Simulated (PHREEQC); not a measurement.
Alkaline etch or developer: speciation

A solution holds 0.0095 mol/kgw TMAH, 4.5e-07 mol/kgw H4SiO4 and 0.0056 mol/kgw K3PO4, at 25 °C. Closed to the air; pH follows from the charge balance.

Computed with PHREEQC (ion-association model, wateq4f.dat).

Each row changes one thing in this solution. Precipitation was switched off in this run.

```tsv
case	pH	ionic strength (mol/kgw)	PO4-3 (mol/kgw)	HPO4-2 (mol/kgw)	KHPO4- (mol/kgw)	H3SiO4- (mol/kgw)	SI of Quartz (SiO2)
as made	12.01	0.0376	0.00289	0.00267	4.30e-5	4.02e-7	-4.67
temperature from 25 to 55 °C	11.21	0.0343	0.00129	0.00424	6.74e-5	4.06e-7	-4.65
K3PO4 from 0.0056 to 0.00504 mol/kgw	12.00	0.0347	0.00255	0.00245	3.63e-5	4.03e-7	-4.66
TMAH replaced by (CH3)4NCl at the same molality	11.54	0.0347	0.00146	0.00407	6.70e-5	4.27e-7	-4.17
0.011 mol/kgw H3AsO4 added	7.10	0.0359	4.11e-8	0.00313	5.11e-5	9.95e-10	-2.36
0.00013 mol/kgw Na2B4O7 added	12.00	0.0378	0.00286	0.00269	4.33e-5	4.03e-7	-4.66
K3PO4 from 0.0056 to 0.028 mol/kgw	12.12	0.160	0.0195	0.00806	0.000406	3.75e-7	-4.86
temperature from 25 to 60 °C	11.10	0.0340	0.00112	0.00441	6.97e-5	4.07e-7	-4.64
H4SiO4 from 4.5e-07 to 4.5e-06 mol/kgw	12.01	0.0376	0.00289	0.00267	4.30e-5	4.02e-6	-3.67
```

(CH3)4N+ isn't in the database: it is added as a free cation with an ion size of 4 Å. H3PO4, which wateq4f.dat lacks, is added to it with the constant of phreeqc.dat. At this temperature some constants are extrapolated from 25 °C, and those without enthalpy data are left unchanged.
